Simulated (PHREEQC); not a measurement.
Part of a PHREEQC output (ion-association model, phreeqc.dat) (species under 1e-09 mol/kgw left out):

```
Initial solution 1.

-----------------------------Solution composition------------------------------

	Elements           Molality       Moles

	C(4)              3.911e-03   3.911e-03  Equilibrium with CO2(g)
	Cl                2.400e-03   2.400e-03
	Cu(2)             6.700e-04   6.700e-04
	Mn(2)             4.400e-05   4.400e-05
	S(6)              7.140e-04   7.140e-04

----------------------------Description of solution----------------------------

                                       pH  =   2.665      Charge balance
                                       pe  =   4.000
    Specific Conductance (µS/cm,  20°C)  = 974
                        Density (g/cm³)  =   0.99840
                               Volume (L)  =   1.00197
                        Activity of water  =   1.000
                 Ionic strength (mol/kgw)  =   4.904e-03
                       Mass of water (kg)  =   1.000e+00
                 Total alkalinity (eq/kg)  =  -2.400e-03
                       Total CO2 (mol/kg)  =   3.911e-03
                       Temperature (°C)  =  20.00
                  Electrical balance (eq)  =   1.518e-18
 Percent error, 100*(Cat-|An|)/(Cat+|An|)  =   0.00
                               Iterations  =   9
                                  Total H  = 1.110148e+02
                                  Total O  = 5.551690e+01

----------------------------Distribution of species----------------------------

                                               Log       Log       Log    mole V
   Species          Molality    Activity  Molality  Activity     Gamma  cm³/mol

   H+              2.313e-03   2.161e-03    -2.636    -2.665    -0.029      0.00
   H2O             5.551e+01   9.998e-01     1.744    -0.000     0.000     18.05
C(4)          3.911e-03
   CO2             3.910e-03   3.914e-03    -2.408    -2.407     0.000     34.19
   HCO3-           8.082e-07   7.516e-07    -6.093    -6.124    -0.032     24.32
   (CO2)2          2.370e-07   2.373e-07    -6.625    -6.625     0.000     68.37
   CuHCO3+         1.911e-07   1.773e-07    -6.719    -6.751    -0.032     (0)
   MnHCO3+         2.246e-09   2.087e-09    -8.649    -8.680    -0.032     (0)
Cl            2.400e-03
   Cl-             2.397e-03   2.224e-03    -2.620    -2.653    -0.033     17.94
   CuCl+           2.367e-06   2.197e-06    -5.626    -5.658    -0.032      2.06
   MnCl+           3.037e-07   2.823e-07    -6.517    -6.549    -0.032     -4.41
   CuCl2           2.481e-09   2.483e-09    -8.605    -8.605     0.000     24.79
Cu(2)         6.700e-04
   Cu+2            6.271e-04   4.708e-04    -3.203    -3.327    -0.125    -26.45
   CuSO4           4.032e-05   4.036e-05    -4.395    -4.394     0.000     12.42
   CuCl+           2.367e-06   2.197e-06    -5.626    -5.658    -0.032      2.06
   CuHCO3+         1.911e-07   1.773e-07    -6.719    -6.751    -0.032     (0)
   CuCl2           2.481e-09   2.483e-09    -8.605    -8.605     0.000     24.79
   CuOH+           2.347e-09   2.178e-09    -8.630    -8.662    -0.032     (0)
Mn(2)         4.400e-05
   Mn+2            4.151e-05   3.116e-05    -4.382    -4.506    -0.125    -20.37
   MnSO4           2.185e-06   2.187e-06    -5.661    -5.660     0.000     24.92
   MnCl+           3.037e-07   2.823e-07    -6.517    -6.549    -0.032     -4.41
   MnHCO3+         2.246e-09   2.087e-09    -8.649    -8.680    -0.032     (0)
S(6)          7.140e-04
   SO4-2           5.830e-04   4.349e-04    -3.234    -3.362    -0.127     13.94
   HSO4-           8.848e-05   8.213e-05    -4.053    -4.085    -0.032     39.94
   CuSO4           4.032e-05   4.036e-05    -4.395    -4.394     0.000     12.42
   MnSO4           2.185e-06   2.187e-06    -5.661    -5.660     0.000     24.92

------------------------------Saturation indices-------------------------------

  Phase               SI** log IAP   log K(293 K,   1 atm)

  CO2(g)           -1.00     -2.41   -1.41  CO2	 Pressure   0.1 atm, phi 0.999
  H2(g)           -13.37    -16.46   -3.09  H2
  H2O(g)           -1.63     -0.00    1.63  H2O
  Hausmannite     -46.49     15.80   62.29  Mn3O4
  Manganite       -17.85      7.49   25.34  MnOOH
  O2(g)           -58.25    -61.10   -2.85  O2
  Pyrochroite     -14.38      0.82   15.20  Mn(OH)2
  Pyrolusite      -28.04     14.15   42.19  MnO2:H2O
  Rhodochrosite    -7.23    -18.34  -11.11  MnCO3

**For a gas, SI = log10(fugacity). Fugacity = pressure * phi / 1 atm.
  For ideal gases, phi = 1.
```

Question: What share of the Mn does its main species hold, and what mean charge does dissolved Mn carry?

Answer: Mn+2 holds 94 % of the Mn; over all its species the charge per Mn is 1.89.

Precipitation was switched off in this run. Species that the database lacks are ignored. Rows of some solids may be left out of the saturation table. The pe isn't typed and stays at its default of 4, so the indices of metals, sulfur and redox gases mean little.
